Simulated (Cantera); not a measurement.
# Reactions in the system N-O-V

Cantera with NASA thermochemical tables; ideal gases at 1 bar, condensed phases pure. Values are per mole of reaction as written; species without (g) are pure solids or liquids, kept so even where they would boil at 1 bar. VN, VO: taken at fixed stoichiometry.

VO + NO(g) ⇌ O₂(g) + VN

| T (K) | ΔH° (kJ) | ΔS° (J/K) | ΔG° (kJ) | log10 K | condensed phases |
|---|---|---|---|---|---|
| 475 | 122.2 | -10.4 | 127.2 | -13.99 | VO(s), VN(s) |
| 675 | 121.3 | -12.1 | 129.4 | -10.02 | VO(s), VN(s) |
| 875 | 120.3 | -13.3 | 132.0 | -7.88 | VO(s), VN(s) |
| 1075 | 119.2 | -14.5 | 134.8 | -6.55 | VO(s), VN(s) |
| 1275 | 117.8 | -15.7 | 137.8 | -5.64 | VO(s), VN(s) |
| 1475 | 116.2 | -16.8 | 141.0 | -4.99 | VO(s), VN(s) |
| 1675 | 114.5 | -17.9 | 144.5 | -4.51 | VO(s), VN(s) |
| 1875 | 112.5 | -19.0 | 148.2 | -4.13 | VO(s), VN(s) |
| 2075 | 56.2 | -46.4 | 152.4 | -3.84 | VO(l), VN(s) |
| 2275 | 57.0 | -46.0 | 161.7 | -3.71 | VO(l), VN(s) |
